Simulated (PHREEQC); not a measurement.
PHREEQC input (ion-association model, wateq4f.dat):

```
SOLUTION_SPECIES
  PO4-3 + 3H+ = H3PO4  # constants of phreeqc.dat
    -log_k 21.721
    -delta_h -10.1 kJ
SOLUTION 1
  temp 27
  units mmol/kgw
  pH 7 charge
  P 6.8
END
```

Output (species under 1e-12 mol/kgw left out):

```
Initial solution 1.

-----------------------------Solution composition------------------------------

	Elements           Molality       Moles

	P                 6.800e-03   6.800e-03

----------------------------Description of solution----------------------------

                                       pH  =   2.392      Charge balance
                                       pe  =   4.000
                        Activity of water  =   1.000
                 Ionic strength (mol/kgw)  =   4.331e-03
                       Mass of water (kg)  =   1.000e+00
                 Total alkalinity (eq/kg)  =  -6.800e-03
                       Temperature (°C)  =  27.00
                  Electrical balance (eq)  =  -2.598e-12
 Percent error, 100*(Cat-|An|)/(Cat+|An|)  =  -0.00
                               Iterations  =   8
                                  Total H  = 1.110328e+02
                                  Total O  = 5.553342e+01

----------------------------Distribution of species----------------------------

                                               Log       Log       Log    mole V
   Species          Molality    Activity  Molality  Activity     Gamma  cm³/mol

   H+              4.331e-03   4.058e-03    -2.363    -2.392    -0.028      0.00
   OH-             3.079e-12   2.864e-12   -11.512   -11.543    -0.031     (0)
   H2O             5.551e+01   9.998e-01     1.744    -0.000     0.000     18.08
P             6.800e-03
   H2PO4-          4.330e-03   4.040e-03    -2.363    -2.394    -0.030     (0)
   H3PO4           2.469e-03   2.472e-03    -2.607    -2.607     0.000     (0)
   HPO4-2          8.268e-08   6.250e-08    -7.083    -7.204    -0.122     (0)

------------------------------Saturation indices-------------------------------

  Phase               SI** log IAP   log K(300 K,   1 atm)

  H2(g)           -12.78    -15.94   -3.16  H2
  H2O(g)           -1.46     -0.00    1.46  H2O
  O2(g)           -56.95    -59.86   -2.91  O2

**For a gas, SI = log10(fugacity). Fugacity = pressure * phi / 1 atm.
  For ideal gases, phi = 1.
```

This is a speciation only: nothing precipitates in the calculation. H3PO4, which wateq4f.dat lacks, is added to it with the constant of phreeqc.dat. Rows of some solids may be left out of the saturation table. The pe isn't typed and stays at its default of 4, so the indices of metals, sulfur and redox gases mean little.
